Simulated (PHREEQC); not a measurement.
A solution holds 4.2 mol/kgw KCl, 0.85 mol/kgw BaCl2 and 0.00014 mol/kgw H4SiO4, at 27 °C. Closed to the air; pH follows from the charge balance.

The numbers come from PHREEQC with the Pitzer model, pitzer.dat.

### Question
Give the saturation index SI = log(IAP/K) of Sylvite (KCl), SiO2(a) (SiO2), before anything precipitates. Which could form?

### Answer
Sylvite -0.13; SiO2(a) -1.13. All of them are undersaturated. (pH 6.40.)

In brines, pH and single-ion activities rest on the MacInnes convention.

A positive SI says that a solid can form, not how fast.
